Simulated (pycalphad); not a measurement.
**Effect of Zr content in Si-Zr**

All values are pycalphad results on the COST 507 light-alloy database (1999) (1 atm), not direct measurements. These are 1990s assessments: newer ones move some temperatures and phases. Amounts are mole fractions of atoms.

```csv
alloy,liquidus (°C),first solid,solidus (°C),phases at 877 °C
Si-22.28Zr (at.%),1801,SIZR,1361,"SI2ZR 0.67, DIAMOND_A4 0.33"
Si-44.55Zr (at.%),2195,SIZR,1627,"SIZR 0.67, SI2ZR 0.33"
Si-66.83Zr (at.%),2192,SI2ZR3,1654,"SIZR2 0.98, SIZR3 0.02"
Si-89.1Zr (at.%),?,?,?,?
```

### Question
Fill in the missing entries.

### Answer

- Si-89.1Zr (at.%), liquidus (°C): 1638
- Si-89.1Zr (at.%), first solid: SIZR3
- Si-89.1Zr (at.%), solidus (°C): 1541
- Si-89.1Zr (at.%), phases at 877 °C: BCC_A2 0.56, SIZR3 0.44

Database names, with the compositions (at.%) that they take in these runs: SIZR: Si 50 Zr 50; SI2ZR: Si 67 Zr 33; SIZR2: Zr 67 Si 33; SIZR3: Zr 75 Si 25. BCC_A2 is bcc; DIAMOND_A4 is diamond (Si).
